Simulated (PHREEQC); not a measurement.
PHREEQC input (ion-association model, phreeqc.dat):

```
SOLUTION 1
  temp 20
  units mol/kgw
  pH 7 charge
  F 0.01068
  N(-3) 0.00034
  Si 3.3e-05
  P 0.19
END
```

Output (species under 1e-10 mol/kgw left out):

```
Initial solution 1.

-----------------------------Solution composition------------------------------

	Elements           Molality       Moles

	F                 1.068e-02   1.068e-02
	N(-3)             3.400e-04   3.400e-04
	P                 1.900e-01   1.900e-01
	Si                3.300e-05   3.300e-05

----------------------------Description of solution----------------------------

                                       pH  =   1.474      Charge balance
                                       pe  =   4.000
    Specific Conductance (µS/cm,  20°C)  = 11656
                        Density (g/cm³)  =   1.00840
                               Volume (L)  =   1.01036
                        Activity of water  =   0.996
                 Ionic strength (mol/kgw)  =   3.924e-02
                       Mass of water (kg)  =   1.000e+00
                 Total alkalinity (eq/kg)  =  -2.003e-01
                       Temperature (°C)  =  20.00
                  Electrical balance (eq)  =  -4.177e-13
 Percent error, 100*(Cat-|An|)/(Cat+|An|)  =  -0.00
                               Iterations  =  14
                                  Total H  = 1.115940e+02
                                  Total O  = 5.626622e+01

----------------------------Distribution of species----------------------------

                                               Log       Log       Log    mole V
   Species          Molality    Activity  Molality  Activity     Gamma  cm³/mol

   H+              3.886e-02   3.360e-02    -1.410    -1.474    -0.063      0.00
   H2O             5.551e+01   9.959e-01     1.744    -0.002     0.000     18.05
F             1.068e-02
   HF              1.019e-02   1.029e-02    -1.992    -1.988     0.004     12.26
   F-              2.693e-04   2.231e-04    -3.570    -3.651    -0.082     -1.24
   SiF6-2          3.296e-05   1.642e-05    -4.482    -4.785    -0.303     42.83
   HF2-            1.010e-05   8.444e-06    -4.996    -5.073    -0.078     21.96
N(-3)         3.400e-04
   NH4+            3.400e-04   2.788e-04    -3.469    -3.555    -0.086     17.92
P             1.900e-01
   H3PO4           1.511e-01   1.525e-01    -0.821    -0.817     0.004     47.12
   H2PO4-          3.886e-02   3.276e-02    -1.411    -1.485    -0.074     33.51
   HPO4-2          1.181e-07   5.883e-08    -6.928    -7.230    -0.303      7.45
Si            3.300e-05
   SiF6-2          3.296e-05   1.642e-05    -4.482    -4.785    -0.303     42.83
   H4SiO4          4.212e-08   4.250e-08    -7.376    -7.372     0.004     52.53

------------------------------Saturation indices-------------------------------

  Phase               SI** log IAP   log K(293 K,   1 atm)

  Chalcedony       -3.76     -7.37   -3.61  SiO2
  H2(g)           -10.99    -14.08   -3.09  H2
  H2O(g)           -1.64     -0.00    1.63  H2O
  NH3(g)          -13.38    -11.48    1.90  NH3
  O2(g)           -63.02    -65.87   -2.85  O2
  Quartz           -3.31     -7.37   -4.06  SiO2
  SiO2(a)          -4.61     -7.37   -2.75  SiO2

**For a gas, SI = log10(fugacity). Fugacity = pressure * phi / 1 atm.
  For ideal gases, phi = 1.
```

This is a speciation only: nothing precipitates in the calculation. Complexes and solids missing from the database can't appear. SiF6-2 is the database's only silicon fluoride. Rows of some solids may be left out of the saturation table. The pe isn't typed and stays at its default of 4, so the indices of metals, sulfur and redox gases mean little.
